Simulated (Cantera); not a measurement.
Feed: 1 mol FeS2, 13 mol H2, 0.038 mol H2O.

Equilibrium computed with Cantera from the NASA thermochemical tables; the gas is ideal and each condensed phase is pure. Candidate condensed phases: Fe, FeO, Fe(OH)2, Fe(OH)3, FeS, FeSO4, FeS2, Fe2O3, Fe2(SO4)3, Fe3O4, H2O, H2SO4, S; 22 gas species. Metal and sulfide melt together well below either melting point, which pure phases cannot show. Mutual solubility and eutectic melting of coexisting phases are not modelled. FeS: taken at fixed stoichiometry. Rates play no part.

Problem. What condenses at these points (T in °C, P in Pa): (527, 130); (827, 460); (1127, 10); (527, 6000); (1327, 22000); (1327, 10)?

Solution. 
```
T (°C)  P in Pa  condensed phases  Fe condensed (%)
------  -------  ----------------  ----------------
527         130               FeS             100.0
827         460               FeS             100.0
1127         10          Fe + FeS              99.8
527        6000               FeS             100.0
1327      22000               FeS             100.0
1327         10                Fe              84.4
```
